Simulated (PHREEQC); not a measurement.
PHREEQC input (ion-association model, wateq4f.dat):

```
SOLUTION_MASTER_SPECIES
  Tma  Tma+  0  Tma  74.145  # tetramethylammonium, taken as a free cation
SOLUTION_SPECIES
  Tma+ = Tma+
    -log_k 0
    -gamma 4.0 0
SOLUTION 1
  temp 15
  units mmol/kgw
  pH 7 charge
  Tma 2
  Si 0.15
END
```

Output (species under 1e-10 mol/kgw left out):

```
Initial solution 1.

-----------------------------Solution composition------------------------------

	Elements           Molality       Moles

	Si                1.500e-04   1.500e-04
	Tma               2.000e-03   2.000e-03

----------------------------Description of solution----------------------------

                                       pH  =  11.592      Charge balance
                                       pe  =   4.000
                        Activity of water  =   1.000
                 Ionic strength (mol/kgw)  =   2.002e-03
                       Mass of water (kg)  =   1.000e+00
                 Total alkalinity (eq/kg)  =   2.000e-03
                       Temperature (°C)  =  15.00
                  Electrical balance (eq)  =  -2.602e-18
 Percent error, 100*(Cat-|An|)/(Cat+|An|)  =  -0.00
                               Iterations  =  10
                                  Total H  = 1.110147e+02
                                  Total O  = 5.550867e+01

----------------------------Distribution of species----------------------------

                                               Log       Log       Log    mole V
   Species          Molality    Activity  Molality  Activity     Gamma  cm³/mol

   OH-             1.851e-03   1.762e-03    -2.733    -2.754    -0.021     (0)
   H2O             5.551e+01   9.999e-01     1.744    -0.000     0.000     18.03
Si            1.500e-04
   H3SiO4-         1.443e-04   1.374e-04    -3.841    -3.862    -0.021     (0)
   H4SiO4          3.455e-06   3.457e-06    -5.462    -5.461     0.000     (0)
   H2SiO4-2        2.218e-06   1.831e-06    -5.654    -5.737    -0.083     (0)
Tma           2.000e-03
   Tma+            2.000e-03   1.905e-03    -2.699    -2.720    -0.021     (0)

------------------------------Saturation indices-------------------------------

  Phase               SI** log IAP   log K(288 K,   1 atm)

  Chalcedony       -1.79     -5.46   -3.67  SiO2
  Cristobalite     -1.73     -5.46   -3.73  SiO2
  H2(g)           -31.18    -34.29   -3.11  H2
  H2O(g)           -1.78     -0.00    1.78  H2O
  O2(g)           -24.33    -27.14   -2.81  O2
  Quartz           -1.33     -5.46   -4.13  SiO2
  Silicagel        -2.33     -5.46   -3.13  SiO2
  SiO2(a)          -2.66     -5.46   -2.80  SiO2

**For a gas, SI = log10(fugacity). Fugacity = pressure * phi / 1 atm.
  For ideal gases, phi = 1.
```

This is a speciation only: nothing precipitates in the calculation. Species that the database lacks are ignored. (CH3)4N+ isn't in the database: it is added as a free cation with an ion size of 4 Å. Rows of some solids may be left out of the saturation table. The pe isn't typed and stays at its default of 4, so the indices of metals, sulfur and redox gases mean little. Solids whose constants lack an enthalpy keep their 25 °C log K in the table.
